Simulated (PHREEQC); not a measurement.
Make-up at 20 °C: 18 mmol/kgw CaCl2, 0.95 mmol/kgw NaF and 0.445 mmol/kgw H4SiO4. Closed to the air; pH follows from the charge balance.

Equilibrium calculation in PHREEQC: ion-association model, phreeqc.dat.

Question: Give the saturation index SI = log(IAP/K) of Fluorite (CaF2), SiO2(a) (SiO2), Chalcedony (SiO2), Quartz (SiO2), before anything precipitates. Which could form?

Answer: Fluorite +2.35; SiO2(a) -0.59; Chalcedony +0.26; Quartz +0.71. Supersaturated: Fluorite, Chalcedony, Quartz. (pH 6.72.)

SiF6-2 is the database's only silicon fluoride.

A positive SI says that a solid can form, not how fast.
